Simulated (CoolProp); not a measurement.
A single-stage vapour-compression cycle with R1234ze(E): evaporating at 293.15 K (dew point), condensing at 340.15 K (bubble point), superheat 8 K, subcooling 8 K, compressor efficiency 0.75, no pressure losses. Each further row changes one setting.

Model: reference Helmholtz-energy equation of state, Thol 2016, in CoolProp.

| case | cooling COP | pressure ratio | discharge temperature (K) | refrigerating effect (kJ/kg) | volumetric capacity (kJ/m³) |
|---|---|---|---|---|---|
| as stated | 3.74 | 3.52 | 351.9 | 122 | 2650 |
| evaporating temperature 298.15 K | 4.38 | 3.02 | 351.3 | 125 | 3170 |
| condensing temperature 335.15 K | 4.37 | 3.13 | 346.6 | 130 | 2820 |
| subcooling 13 K | 3.98 | 3.52 | 351.9 | 130 | 2820 |
| superheat 18 K | 3.82 | 3.52 | 361.5 | 132 | 2730 |
| compressor efficiency 0.65 | 3.24 | 3.52 | 356.1 | 122 | 2650 |
